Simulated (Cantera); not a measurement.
A closed system holds: 1 mol Si, a varied amount of O2, 3.8 mol H2, held at 1.20 Pa.

Cantera equilibrium calculation (NASA polynomials, part measured and part estimated; ideal gas, pure solids and liquids). Candidate condensed phases: H2O, Si, SiO2; 18 gas species. Mutual solubility and eutectic melting of coexisting phases are not modelled. The tables hold silica as quartz up to 1696 K and as liquid above; real silica turns to tridymite and cristobalite and melts near 1996 K. Equilibrium is a limit: real reactors are often held back by kinetics, nucleation or transport.

Stable condensed phases, one row left out:

```
T in K \ n(O2) in mol
         0.0039 0.0068  0.012   0.02  0.035  0.061   0.11   0.18   0.32   0.55
   2025       A      A      A      A      A      A      A      A      A      A
   1925       A      A      A      A      A      A      A      A      A      A
   1725       B      B      B      B      B      B      B      B      A      A
   1625       B      B      B      B      B      B      B      B      B      C
   1525       B      B      B      B      B      B      B      B      B      C
   1425       B      B      B      B      B      B      B      B      B      C
   1325       B      B      B      B      B      B      B      B      B      C
   1225       B      B      B      B      B      B      B      B      D      D
```

A: gas only; B: Si; C: SiO2; D: Si + SiO2.

**Question.** Give the row for 1825 K.

**Answer.** 0.0039: gas only; 0.0068: gas only; 0.012: gas only; 0.02: gas only; 0.035: gas only; 0.061: gas only; 0.11: gas only; 0.18: gas only; 0.32: gas only; 0.55: gas only.
